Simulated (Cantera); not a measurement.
Mixture: C2H4 : O2 : N2 = 1 : 1.76 : 6.64 (molar parts), equivalence ratio 1.7, at 3.20 bar, adiabatic and at constant volume. Ignition delay is the time to a rise of 400 K.

Model: GRI-Mech 3.0 (53 species, 325 reactions), integrated in Cantera. GRI-Mech 3.0 was tuned for natural gas; its chemistry of ethylene as a main component is partial and can be far from experiment. Where the delays flatten at high temperature, the 400 K rule measures the pace of heat release, not the induction time.

What does this change do: pressure from 3.20 bar to 1.01 bar?


```csv
quantity,before,after
delay at 1225 K,0.382 ms,0.307 ms
delay at 1375 K,25.4 µs,52.1 µs
delay at 1525 K,8.69 µs,23.5 µs
delay at 1675 K,4.70 µs,13.7 µs
delay at 1825 K,3.01 µs,9.07 µs
apparent activation energy between 1675 and 1825 K,75 kJ/mol,70 kJ/mol
```
